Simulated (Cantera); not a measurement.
An adiabatic, constant-volume homogeneous reactor starts with C₂H₄ : O₂ : N₂ = 1 : 2.73 : 10.3 (molar parts), equivalence ratio 1.1, at 1025 K and 31000 Pa. Integrator tolerance rtol = 1e-08.

Cantera simulation using GRI-Mech 3.0 (53 species, 325 reactions); the numbers are that mechanism's predictions, not measurements. GRI-Mech 3.0 was tuned for natural gas; its chemistry of ethylene as a main component is partial and can be far from experiment.

Q: What does this change do: pressure from 31000 Pa to 350000 Pa?

A: 
```
quantity                                                            before                                    after
---------------------------------  ---------------------------------------  ---------------------------------------
time of steepest temperature rise                                  54.7 ms                                  89.2 ms
temperature at 3.00 s                                               2809 K                                   3016 K
equilibrium temperature                                             2809 K                                   3016 K
x(C₂H₄) at 3.00 s                    <1e-12 (gas-phase equilibrium <1e-12)    <1e-12 (gas-phase equilibrium <1e-12)
x(O₂) at 3.00 s                      0.0175 (gas-phase equilibrium 0.0175)    0.0123 (gas-phase equilibrium 0.0123)
x(N₂O) at 3.00 s                   4.99e-7 (gas-phase equilibrium 4.99e-7)  1.93e-6 (gas-phase equilibrium 1.93e-6)
x(H₂O₂) at 3.00 s                  1.61e-7 (gas-phase equilibrium 1.61e-7)  7.13e-7 (gas-phase equilibrium 7.13e-7)
x(CH₂) at 3.00 s                     <1e-12 (gas-phase equilibrium <1e-12)    <1e-12 (gas-phase equilibrium <1e-12)
x(HCN) at 3.00 s                   2.79e-9 (gas-phase equilibrium 2.79e-9)  1.94e-8 (gas-phase equilibrium 1.94e-8)
x(CO₂) at 3.00 s                     0.0591 (gas-phase equilibrium 0.0591)    0.0687 (gas-phase equilibrium 0.0687)
```
Above 3000 K some thermodynamic fits are extrapolated.

Q: What does this change do: 0.036 parts H2O added?

A: 
| quantity | before | after |
|---|---|---|
| time of steepest temperature rise | 54.7 ms | 48.2 ms |
| temperature at 3.00 s | 2809 K | 2806 K |
| equilibrium temperature | 2809 K | 2806 K |
| x(C₂H₄) at 3.00 s | <1e-12 (gas-phase equilibrium <1e-12) | <1e-12 (gas-phase equilibrium <1e-12) |
| x(O₂) at 3.00 s | 0.0175 (gas-phase equilibrium 0.0175) | 0.0174 (gas-phase equilibrium 0.0174) |
| x(N₂O) at 3.00 s | 4.99e-7 (gas-phase equilibrium 4.99e-7) | 4.95e-7 (gas-phase equilibrium 4.95e-7) |
| x(H₂O₂) at 3.00 s | 1.61e-7 (gas-phase equilibrium 1.61e-7) | 1.63e-7 (gas-phase equilibrium 1.63e-7) |
| x(CH₂) at 3.00 s | <1e-12 (gas-phase equilibrium <1e-12) | <1e-12 (gas-phase equilibrium <1e-12) |
| x(HCN) at 3.00 s | 2.79e-9 (gas-phase equilibrium 2.79e-9) | 2.74e-9 (gas-phase equilibrium 2.74e-9) |
| x(CO₂) at 3.00 s | 0.0591 (gas-phase equilibrium 0.0591) | 0.0593 (gas-phase equilibrium 0.0593) |

Q: What does this change do: 0.017 parts H2O added?

A: 
```json
[
 {"quantity": "time of steepest temperature rise", "before": "54.7 ms", "after": "50.0 ms"},
 {"quantity": "temperature at 3.00 s", "before": "2809 K", "after": "2808 K"},
 {"quantity": "equilibrium temperature", "before": "2809 K", "after": "2808 K"},
 {"quantity": "x(C₂H₄) at 3.00 s", "before": "<1e-12 (gas-phase equilibrium <1e-12)", "after": "<1e-12 (gas-phase equilibrium <1e-12)"},
 {"quantity": "x(O₂) at 3.00 s", "before": "0.0175 (gas-phase equilibrium 0.0175)", "after": "0.0175 (gas-phase equilibrium 0.0175)"},
 {"quantity": "x(N₂O) at 3.00 s", "before": "4.99e-7 (gas-phase equilibrium 4.99e-7)", "after": "4.97e-7 (gas-phase equilibrium 4.97e-7)"},
 {"quantity": "x(H₂O₂) at 3.00 s", "before": "1.61e-7 (gas-phase equilibrium 1.61e-7)", "after": "1.62e-7 (gas-phase equilibrium 1.62e-7)"},
 {"quantity": "x(CH₂) at 3.00 s", "before": "<1e-12 (gas-phase equilibrium <1e-12)", "after": "<1e-12 (gas-phase equilibrium <1e-12)"},
 {"quantity": "x(HCN) at 3.00 s", "before": "2.79e-9 (gas-phase equilibrium 2.79e-9)", "after": "2.77e-9 (gas-phase equilibrium 2.77e-9)"},
 {"quantity": "x(CO₂) at 3.00 s", "before": "0.0591 (gas-phase equilibrium 0.0591)", "after": "0.0592 (gas-phase equilibrium 0.0592)"}
]
```
